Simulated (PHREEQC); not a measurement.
Part of a PHREEQC output (ion-association model, wateq4f.dat) (species under 1e-09 mol/kgw left out):

```
Initial solution 1.

-----------------------------Solution composition------------------------------

	Elements           Molality       Moles

	Cs                7.000e-02   7.000e-02
	K                 6.340e-03   6.340e-03
	P                 2.000e-03   2.000e-03
	Si                1.700e-04   1.700e-04

----------------------------Description of solution----------------------------

                                       pH  =  12.738      Charge balance
                                       pe  =   4.000
                        Activity of water  =   0.997
                 Ionic strength (mol/kgw)  =   8.195e-02
                       Mass of water (kg)  =   1.000e+00
                 Total alkalinity (eq/kg)  =   7.434e-02
                       Temperature (°C)  =  25.00
                  Electrical balance (eq)  =  -4.918e-11
 Percent error, 100*(Cat-|An|)/(Cat+|An|)  =  -0.00
                               Iterations  =  11
                                  Total H  = 1.110834e+02
                                  Total O  = 5.558523e+01

----------------------------Distribution of species----------------------------

                                               Log       Log       Log    mole V
   Species          Molality    Activity  Molality  Activity     Gamma  cm³/mol

   OH-             7.033e-02   5.461e-02    -1.153    -1.263    -0.110     (0)
   H2O             5.551e+01   9.975e-01     1.744    -0.001     0.000     18.07
Cs            7.000e-02
   Cs+             7.000e-02   5.548e-02    -1.155    -1.256    -0.101     (0)
K             6.340e-03
   K+              6.339e-03   4.936e-03    -2.198    -2.307    -0.109     (0)
   KHPO4-          1.103e-06   8.824e-07    -5.957    -6.054    -0.097     (0)
P             2.000e-03
   PO4-3           1.770e-03   2.260e-04    -2.752    -3.646    -0.894     (0)
   HPO4-2          2.288e-04   9.168e-05    -3.640    -4.038    -0.397     (0)
   KHPO4-          1.103e-06   8.824e-07    -5.957    -6.054    -0.097     (0)
Si            1.700e-04
   H3SiO4-         9.931e-05   7.778e-05    -4.003    -4.109    -0.106     (0)
   H2SiO4-2        7.060e-05   2.894e-05    -4.151    -4.539    -0.387     (0)
   H4SiO4          9.465e-08   9.645e-08    -7.024    -7.016     0.008     (0)

------------------------------Saturation indices-------------------------------

  Phase               SI** log IAP   log K(298 K,   1 atm)

  Chalcedony       -3.46     -7.01   -3.55  SiO2
  Cristobalite     -3.43     -7.01   -3.59  SiO2
  H2(g)           -33.48    -36.63   -3.15  H2
  H2O(g)           -1.51     -0.00    1.51  H2O
  O2(g)           -16.24    -19.13   -2.89  O2
  Quartz           -3.03     -7.01   -3.98  SiO2
  Silicagel        -4.00     -7.01   -3.02  SiO2
  SiO2(a)          -4.30     -7.01   -2.71  SiO2

**For a gas, SI = log10(fugacity). Fugacity = pressure * phi / 1 atm.
  For ideal gases, phi = 1.
```

Problem. What share of the P does its main species hold, and what mean charge does dissolved P carry?

Solution. PO4-3 holds 89 % of the P; over all its species the charge per P is -2.88.

This is a speciation only: nothing precipitates in the calculation. H3PO4, which wateq4f.dat lacks, is added to it with the constant of phreeqc.dat. Rows of some solids may be left out of the saturation table. The pe isn't typed and stays at its default of 4, so the indices of metals, sulfur and redox gases mean little.
